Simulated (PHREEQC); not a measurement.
## Reverse-osmosis reject

Synthetic water in mmol/kgw, 74 °C, pH 7.72, pe 8.8:

```tsv
constituent	mmol/kgw
Na	93.7
K	0.791
Ca	1.74
Mg	7.38
Cl	93.4
S(6)	7.19
Alkalinity (meq/kgw)	2.97
F	0.3
```

Cl is adjusted to close the charge balance.
Valence states are taken as typed.

Model: ion-association model, wateq4f.dat, run in PHREEQC.

Task: Give the saturation index SI = log(IAP/K) of Fluorite (CaF2), Gypsum (CaSO4:2H2O), before anything precipitates. Which could form?

Result: Fluorite -0.62; Gypsum -1.45. All of them are undersaturated. (pH 7.72.)

Constants without temperature data keep their 25 °C values here.
